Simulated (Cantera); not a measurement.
Standard-state values (1 bar) from the NASA 1993 polynomials, evaluated with Cantera. Values are per mole of reaction as written; species without (g) are pure solids or liquids, kept so even where they would boil at 1 bar.

Cr2N + NO(g) + H2(g) → H2O(g) + 2 CrN

```
T (K)  ΔH° (kJ)  ΔS° (J/K)  ΔG° (kJ)  log10 K
-----  --------  ---------  --------  -------
300      -442.1     -143.0    -399.2    69.51
650      -442.3     -142.7    -349.5    28.09
675      -442.4     -142.8    -346.0    26.77
700      -442.5     -143.0    -342.4    25.55
725      -442.6     -143.1    -338.8    24.41
750      -442.7     -143.3    -335.2    23.35
775      -442.8     -143.4    -331.6    22.35
800           ?          ?         ?        ?
825           ?          ?         ?        ?
850      -443.2     -143.9    -320.9    19.72
```

Question: Some entries are withheld; supply them.

Answer: 
- 800, ΔH° (kJ): -442.9
- 800, ΔS° (J/K): -143.6
- 800, ΔG° (kJ): -328.1
- 800, log10 K: 21.42
- 825, ΔH° (kJ): -443.0
- 825, ΔS° (J/K): -143.7
- 825, ΔG° (kJ): -324.5
- 825, log10 K: 20.54
